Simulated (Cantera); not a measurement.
A Cantera script and its output.

```python
import numpy as np
import cantera as ct

gas = ct.Solution("gri30.yaml")
gas.TPX = 350, 32000, {'CH4': 1, 'H2': 1.3, 'O2': 3.79, 'N2': 32.9}
inlet = ct.Reservoir(gas, clone=True)
gas.equilibrate("HP")  # start burning
reactor = ct.IdealGasConstPressureReactor(gas, energy="on", clone=False)
exhaust = ct.Reservoir(gas, clone=True)
tau = [0.064, 0.031, 0.014, 0.0068, 0.0032, 0.0015, 0.00073, 0.00034, 0.00016, 7.7e-05, 3.7e-05, 1.7e-05][0]
for a, b in ((inlet, reactor), (reactor, exhaust)):
    ct.MassFlowController(a, b, mdot=lambda t: reactor.mass / tau)
net = ct.ReactorNet([reactor])
show = ['CH4', 'H2', 'O2', 'CH2O', 'CO2', 'CO', 'H2O2']

rows = []
print(f"{'tau/s':>10s}{'T/K':>9s}" + "".join(f"{s:>11s}" for s in show))
for tau in [0.064, 0.031, 0.014, 0.0068, 0.0032, 0.0015, 0.00073, 0.00034, 0.00016, 7.7e-05, 3.7e-05, 1.7e-05]:
    net.initial_time = 0.0
    net.advance(30 * tau)
    before = gas.X
    net.advance(40 * tau)
    drift = np.max(np.abs(gas.X - before) / (gas.X + 1e-9))
    rows.append([gas.T, *gas[show].X, drift])
    print(f"{tau:10.3e}{gas.T:9.1f}" + "".join(f"{x:11.3e}" for x in gas[show].X))
```

Output:

```
     tau/s      T/K        CH4         H2         O2       CH2O        CO2         CO       H2O2
 6.400e-02   1221.8  1.013e-04  6.278e-04  3.066e-02  5.722e-06  2.474e-02  1.196e-03  5.835e-07
 3.100e-02   1208.2  1.697e-04  1.020e-03  3.137e-02  8.908e-06  2.383e-02  2.016e-03  7.179e-07
 1.400e-02   1181.5  3.346e-04  1.811e-03  3.291e-02  1.535e-05  2.192e-02  3.708e-03  8.553e-07
 6.800e-03    350.0  2.565e-02  3.334e-02  9.720e-02  1.907e-17  1.712e-15  9.405e-16  1.295e-18
 3.200e-03    350.0  2.565e-02  3.334e-02  9.720e-02  7.710e-19  6.922e-17  3.802e-17  5.237e-20
 1.500e-03    350.0  2.565e-02  3.334e-02  9.720e-02  1.151e-21  1.034e-19  5.677e-20  7.819e-23
 7.300e-04    350.0  2.565e-02  3.334e-02  9.720e-02  7.272e-23  6.529e-21  3.586e-21  4.939e-24
 3.400e-04    350.0  2.565e-02  3.334e-02  9.720e-02  4.593e-24  4.124e-22  2.265e-22  3.120e-25
 1.600e-04    350.0  2.565e-02  3.334e-02  9.720e-02  2.902e-25  2.605e-23  1.431e-23  1.971e-26
 7.700e-05    350.0  2.565e-02  3.334e-02  9.720e-02  1.833e-26  1.646e-24  9.038e-25  1.245e-27
 3.700e-05    350.0  2.565e-02  3.334e-02  9.720e-02  1.158e-27  1.039e-25  5.709e-26  7.863e-29
 1.700e-05    350.0  2.565e-02  3.334e-02  9.720e-02  7.313e-29  6.566e-27  3.606e-27  4.967e-30
```

Detailed kinetics in Cantera: GRI-Mech 3.0 (53 species, 325 reactions).
